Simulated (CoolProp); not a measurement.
R1234ze(E) at 314.25 K and 0.228 MPa is compressed adiabatically to 0.861 MPa with isentropic efficiency 0.6. Each further row changes one setting.

Values from CoolProp's reference Helmholtz-energy equation of state, Thol 2016.

```json
[
 {"case": "as stated", "work (kJ/kg)": "___", "final temperature (K)": "373.0", "final density (kg/m³)": "35.1"},
 {"case": "efficiency 1", "work (kJ/kg)": "___", "final temperature (K)": "354.1", "final density (kg/m³)": "___"},
 {"case": "efficiency 0.65", "work (kJ/kg)": "45.9", "final temperature (K)": "369.4", "final density (kg/m³)": "___"}
]
```

### Question
Fill in the missing entries.

### Answer

- as stated, work (kJ/kg): 49.7
- efficiency 1, work (kJ/kg): 29.8
- efficiency 1, final density (kg/m³): 37.9
- efficiency 0.65, final density (kg/m³): 35.6
